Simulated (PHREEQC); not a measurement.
1.3 g of hydrous ferric oxide (600 m²/g; 0.2 weak and 0.005 strong sites per Fe, Dzombak-Morel constants, diffuse double layer) in 1 kg of water with 0.3 mol/kgw of an inert sodium salt, at 25 °C; the pH is set by adding NaOH or the inert anion's acid. O2 is buffered at 0.21 atm. The system is closed to CO2. Precipitation was switched off in this run.

Base run: PHREEQC, ion-association model, wateq4f.dat. Each further column changes one thing. The table gives surface charge σ (C/m²).

```csv
pH,base,background salt from 0.3 to 0.03 mol/kgw,oxide from 1.3 to 6.5 g/kgw,0.014 mol/kgw NaAsO2 added
4,0.349,0.272,0.349,0.053
4.67,0.304,0.194,0.304,0.029
5.33,0.231,0.126,0.231,0.015
6,0.154,0.075,0.154,0.010
6.67,0.091,0.040,0.091,0.007
7.33,0.044,0.018,0.044,0.004
8,0.006,0.002,0.006,0.001
8.67,-0.031,-0.012,-0.031,-0.003
9.33,-0.074,-0.032,-0.074,-0.007
10,-0.132,-0.062,-0.132,-0.017
10.67,-0.205,-0.108,-0.205,-0.060
11.33,-0.282,-0.173,-0.282,-0.152
12,-0.339,-0.263,-0.340,-0.288
```
